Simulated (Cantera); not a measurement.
An isothermal, constant-pressure homogeneous reactor starts with 2.67 % C2H6, 1.91 % O2, 95.4 % N2, equivalence ratio 4.9, at 1500 K and 8250 Torr.

Cantera simulation using GRI-Mech 3.0 (53 species, 325 reactions); the numbers are that mechanism's predictions, not measurements. GRI-Mech 3.0 stops at C3 and has no aromatics, soot or wall deposition, so with more carbon than oxygen in the feed, carbon stays in small species such as C2H2 where larger ones or solid carbon would form. The temperature is held fixed by assumption; the heat of reaction is taken as removed at once.

### Question
Predict: x(C2H6) at 100 s; x(C2H2) at 100 s; x(H) at 100 s; x(CO) at 100 s; x(CH3) at 100 s.

### Answer
| Property | Value |
|---|---|
| x(C2H6) at 100 s | 3.21e-6 (gas-phase equilibrium 5.39e-7) |
| x(C2H2) at 100 s | 0.00358 (gas-phase equilibrium 0.000462) |
| x(H) at 100 s | 1.25e-6 (gas-phase equilibrium 1.34e-6) |
| x(CO) at 100 s | 0.0344 (gas-phase equilibrium 0.0357) |
| x(CH3) at 100 s | 3.33e-6 (gas-phase equilibrium 1.36e-6) |
